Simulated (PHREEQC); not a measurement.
Part of a PHREEQC output (ion-association model, phreeqc.dat) (species under 1e-09 mol/kgw left out):

```
Initial solution 1.

-----------------------------Solution composition------------------------------

	Elements           Molality       Moles

	Mn(2)             2.600e-02   2.600e-02
	S(6)              3.600e-02   3.600e-02
	Zn                1.000e-02   1.000e-02

----------------------------Description of solution----------------------------

                                       pH  =   5.920      Charge balance
                                       pe  =   4.000
    Specific Conductance (µS/cm,  25°C)  = 3988
                        Density (g/cm³)  =   1.00238
                               Volume (L)  =   1.00316
                        Activity of water  =   0.999
                 Ionic strength (mol/kgw)  =   8.659e-02
                       Mass of water (kg)  =   1.000e+00
                 Total alkalinity (eq/kg)  =  -3.632e-17
                       Temperature (°C)  =  25.00
                  Electrical balance (eq)  =  -1.393e-13
 Percent error, 100*(Cat-|An|)/(Cat+|An|)  =  -0.00
                               Iterations  =   8
                                  Total H  = 1.110124e+02
                                  Total O  = 5.565022e+01

----------------------------Distribution of species----------------------------

                                               Log       Log       Log    mole V
   Species          Molality    Activity  Molality  Activity     Gamma  cm³/mol

   H+              1.447e-06   1.202e-06    -5.840    -5.920    -0.080      0.00
   OH-             1.089e-08   8.409e-09    -7.963    -8.075    -0.112     -3.77
   H2O             5.551e+01   9.990e-01     1.744    -0.000     0.000     18.07
Mn(2)         2.600e-02
   Mn+2            1.630e-02   6.796e-03    -1.788    -2.168    -0.380    -18.28
   MnSO4           9.699e-03   9.894e-03    -2.013    -2.005     0.009     22.54
   MnOH+           1.832e-07   1.451e-07    -6.737    -6.838    -0.101     (0)
S(6)          3.600e-02
   SO4-2           2.096e-02   8.187e-03    -1.679    -2.087    -0.408     15.50
   MnSO4           9.699e-03   9.894e-03    -2.013    -2.005     0.009     22.54
   ZnSO4           3.960e-03   4.040e-03    -2.402    -2.394     0.009     21.71
   Zn(SO4)2-2      6.923e-04   2.688e-04    -3.160    -3.571    -0.411    -11.51
   HSO4-           1.212e-06   9.571e-07    -5.916    -6.019    -0.103     40.52
Zn            1.000e-02
   Zn+2            5.345e-03   2.105e-03    -2.272    -2.677    -0.405    -24.72
   ZnSO4           3.960e-03   4.040e-03    -2.402    -2.394     0.009     21.71
   Zn(SO4)2-2      6.923e-04   2.688e-04    -3.160    -3.571    -0.411    -11.51
   ZnOH+           2.429e-06   1.918e-06    -5.615    -5.717    -0.103     (0)
   Zn(OH)2         1.793e-08   1.829e-08    -7.746    -7.738     0.009     (0)

------------------------------Saturation indices-------------------------------

  Phase               SI** log IAP   log K(298 K,   1 atm)

  H2(g)           -19.89    -22.99   -3.10  H2
  H2O(g)           -1.50     -0.00    1.50  H2O
  Hausmannite     -12.18     48.85   61.03  Mn3O4
  Manganite        -5.75     19.59   25.34  MnOOH
  O2(g)           -43.51    -46.40   -2.89  O2
  Pyrochroite      -5.53      9.67   15.20  Mn(OH)2
  Pyrolusite      -11.87     29.51   41.38  MnO2:H2O
  Zn(OH)2(e)       -2.34      9.16   11.50  Zn(OH)2

**For a gas, SI = log10(fugacity). Fugacity = pressure * phi / 1 atm.
  For ideal gases, phi = 1.
```

What share of the Zn does its main species hold, and what mean charge does dissolved Zn carry?

Zn+2 holds 53 % of the Zn; over all its species the charge per Zn is 0.93.

This is a speciation only: nothing precipitates in the calculation. Rows of some solids may be left out of the saturation table. The pe isn't typed and stays at its default of 4, so the indices of metals, sulfur and redox gases mean little.
